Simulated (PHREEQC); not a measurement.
Part of a PHREEQC output (ion-association model, phreeqc.dat) (species under 1e-09 mol/kgw left out):

```
Initial solution 1.

-----------------------------Solution composition------------------------------

	Elements           Molality       Moles

	C(4)              1.200e-05   1.200e-05
	N(-3)             1.200e-05   1.200e-05

----------------------------Description of solution----------------------------

                                       pH  =   6.830      Charge balance
                                       pe  =   4.000
    Specific Conductance (µS/cm,  82°C)  = 4
                        Density (g/cm³)  =   0.97053
                               Volume (L)  =   1.03037
                        Activity of water  =   1.000
                 Ionic strength (mol/kgw)  =   1.097e-05
                       Mass of water (kg)  =   1.000e+00
                 Total alkalinity (eq/kg)  =   1.200e-05
                       Total CO2 (mol/kg)  =   1.200e-05
                       Temperature (°C)  =  82.00
                  Electrical balance (eq)  =  -5.463e-20
 Percent error, 100*(Cat-|An|)/(Cat+|An|)  =  -0.00
                               Iterations  =   4
                                  Total H  = 1.110125e+02
                                  Total O  = 5.550625e+01

----------------------------Distribution of species----------------------------

                                               Log       Log       Log    mole V
   Species          Molality    Activity  Molality  Activity     Gamma  cm³/mol

   OH-             1.910e-06   1.902e-06    -5.719    -5.721    -0.002     -4.81
   H+              1.487e-07   1.480e-07    -6.828    -6.830    -0.002      0.00
   H2O             5.551e+01   1.000e+00     1.744    -0.000     0.000     18.56
C(4)          1.200e-05
   HCO3-           9.043e-06   9.004e-06    -5.044    -5.046    -0.002     25.40
   CO2             2.952e-06   2.952e-06    -5.530    -5.530     0.000     37.54
   CO3-2           4.625e-09   4.545e-09    -8.335    -8.342    -0.008     -9.78
N(-3)         1.200e-05
   NH4+            1.081e-05   1.077e-05    -4.966    -4.968    -0.002     17.79
   NH3             1.186e-06   1.186e-06    -5.926    -5.926     0.000     24.28

------------------------------Saturation indices-------------------------------

  Phase               SI** log IAP   log K(355 K,   1 atm)

  CO2(g)           -3.62     -5.53   -1.91  CO2
  H2(g)           -21.89    -25.02   -3.13  H2
  H2O(g)           -0.30     -0.00    0.30  H2O
  NH3(g)           -6.76     -5.93    0.83  NH3
  O2(g)           -23.80    -26.90   -3.11  O2

**For a gas, SI = log10(fugacity). Fugacity = pressure * phi / 1 atm.
  For ideal gases, phi = 1.
```

Problem. What share of the C does its main species hold, and what mean charge does dissolved C carry?

Solution. HCO3- holds 75 % of the C; over all its species the charge per C is -0.75.

This is a speciation only: nothing precipitates in the calculation. Constants without temperature data keep their 25 °C values here. Rows of some solids may be left out of the saturation table. The pe isn't typed and stays at its default of 4, so the indices of metals, sulfur and redox gases mean little. Solids whose constants lack an enthalpy keep their 25 °C log K in the table.
